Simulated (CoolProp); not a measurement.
A simple Rankine cycle with isopentane: condensing at 305.15 K, boiler at 2.22 MPa, turbine inlet 499 K, turbine efficiency 0.8, pump efficiency 0.8, no recuperator. Each further row changes one setting.

The numbers come from the reference Helmholtz-energy equation of state, Lemmon 2006 in CoolProp. It is a short technical equation, of lower accuracy than the large ones.

```json
[
 {"case": "as stated", "thermal efficiency (%)": "?", "net work (kJ/kg)": "111", "heat in (kJ/kg)": "713", "turbine exit temperature (K)": "?", "volume ratio over the turbine": "20.3"},
 {"case": "condensing temperature 297.15 K", "thermal efficiency (%)": "16.6", "net work (kJ/kg)": "122", "heat in (kJ/kg)": "732", "turbine exit temperature (K)": "430.8", "volume ratio over the turbine": "26.5"},
 {"case": "boiler pressure 1.55 MPa", "thermal efficiency (%)": "14.0", "net work (kJ/kg)": "?", "heat in (kJ/kg)": "728", "turbine exit temperature (K)": "446.0", "volume ratio over the turbine": "?"},
 {"case": "turbine efficiency 0.7", "thermal efficiency (%)": "?", "net work (kJ/kg)": "?", "heat in (kJ/kg)": "713", "turbine exit temperature (K)": "441.9", "volume ratio over the turbine": "20.6"}
]
```

**Question.** What belongs in the gaps?

**Answer.** 
- as stated, thermal efficiency (%): 15.6
- as stated, turbine exit temperature (K): 435.7
- boiler pressure 1.55 MPa, net work (kJ/kg): 102
- boiler pressure 1.55 MPa, volume ratio over the turbine: 13.5
- turbine efficiency 0.7, thermal efficiency (%): 13.5
- turbine efficiency 0.7, net work (kJ/kg): 96.7
